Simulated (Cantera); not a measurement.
Source: NASA polynomial tables (part measured, part estimated), evaluated in Cantera. Values are per mole of reaction as written; species without (g) are pure solids or liquids, kept so even where they would boil at 1 bar.

CsOH → OH(g) + Cs(g)

```
T (K)  ΔH° (kJ)  ΔS° (J/K)  ΔG° (kJ)  log10 K  condensed phases
-----  --------  ---------  --------  -------  ----------------
300       532.5      260.5     454.4   -79.11           CsOH(s)
900       503.1      206.4     317.3   -18.42           CsOH(l)
950       501.6      204.8     307.0   -16.88           CsOH(l)
1000      500.1      203.2     296.8   -15.50           CsOH(l)
1050      498.6      201.8     286.7   -14.26           CsOH(l)
1100      497.1      200.4     276.6   -13.14           CsOH(l)
1150      495.6      199.1     266.7   -12.11           CsOH(l)
1200        ___        ___       ___      ___           CsOH(l)
1250      492.6      196.6     246.9   -10.32           CsOH(l)
1300        ___        ___       ___      ___           CsOH(l)
1350      489.7      194.4     227.3    -8.80           CsOH(l)
```

### Question
What belongs in the gaps?

### Answer

- 1200, ΔH° (kJ): 494.1
- 1200, ΔS° (J/K): 197.8
- 1200, ΔG° (kJ): 256.7
- 1200, log10 K: -11.18
- 1300, ΔH° (kJ): 491.2
- 1300, ΔS° (J/K): 195.5
- 1300, ΔG° (kJ): 237.1
- 1300, log10 K: -9.53
